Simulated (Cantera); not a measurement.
What does this Cantera script print?

```python
import numpy as np
import cantera as ct

gas_names = """
    O2 F2
""".split()
cond_names = """
    Cu(cr) CuF2(s) CuO(s) Cu2O(s)
""".split()


def load(file, names, dense=False):
    # The tables refer to 1 bar. Condensed volumes are neglected.
    table = {s.name: s for s in ct.Species.list_from_file(file)}
    out = []
    for n in names:
        d = dict(table[n].input_data)
        d["thermo"] = dict(d["thermo"], **{"reference-pressure": 1e5})
        if dense:
            d["equation-of-state"] = {"model": "constant-volume", "density": "1e6 g/cm^3"}
        out.append(ct.Species.from_dict(d))
    return out


species = {s.name: s for s in load("nasa_gas.yaml", gas_names) + load("nasa_condensed.yaml", cond_names)}
T = 775
g = {n: (s.thermo.h(T) - T * s.thermo.s(T)) / (ct.gas_constant * T * np.log(10)) for n, s in species.items()}
valid = cond_names  # the entries whose range holds T


def stable(la, lb):
    # potentials (over RT ln 10) of the two non-metals from log10 p(O2) and log10 p(F2) in bar
    mu = {}
    mu["O"] = (g["O2"] + la) / 2
    mu["F"] = (g["F2"] + lb) / 2
    cost = {}
    for n in valid:
        c = species[n].composition
        cost[n] = (g[n] - sum(c.get(e, 0) * m for e, m in mu.items())) / c["Cu"]
    return min(cost, key=cost.get)


results = []
for lb in [0, -5.1, -10.2, -15.3, -20.4, -25.5, -30.6, -35.7, -40.8, -45.9, -51]:
    row = [stable(la, lb) for la in [-18, -16.7, -15.4, -14.1, -12.9, -11.6, -10.3, -9, -7.7, -6.4, -5.1, -3.9, -2.6, -1.3, 0]]
    results.append(row)
    print(f"{lb:6.1f}  " + " ".join(f"{valid.index(n):x}" for n in row))
print("key: " + ", ".join(f"{i:x} {n}" for i, n in enumerate(valid)))
```

Output:

```
   0.0  1 1 1 1 1 1 1 1 1 1 1 1 1 1 1
  -5.1  1 1 1 1 1 1 1 1 1 1 1 1 1 1 1
 -10.2  1 1 1 1 1 1 1 1 1 1 1 1 1 1 1
 -15.3  1 1 1 1 1 1 1 1 1 1 1 1 1 1 1
 -20.4  1 1 1 1 1 1 1 1 1 1 1 1 1 1 1
 -25.5  1 1 1 1 1 1 1 1 1 1 2 2 2 2 2
 -30.6  0 0 0 3 3 3 3 3 2 2 2 2 2 2 2
 -35.7  0 0 0 3 3 3 3 3 2 2 2 2 2 2 2
 -40.8  0 0 0 3 3 3 3 3 2 2 2 2 2 2 2
 -45.9  0 0 0 3 3 3 3 3 2 2 2 2 2 2 2
 -51.0  0 0 0 3 3 3 3 3 2 2 2 2 2 2 2
key: 0 Cu(cr), 1 CuF2(s), 2 CuO(s), 3 Cu2O(s)
```

Standard-state values (1 bar) from the NASA 1993 polynomials, evaluated with Cantera.
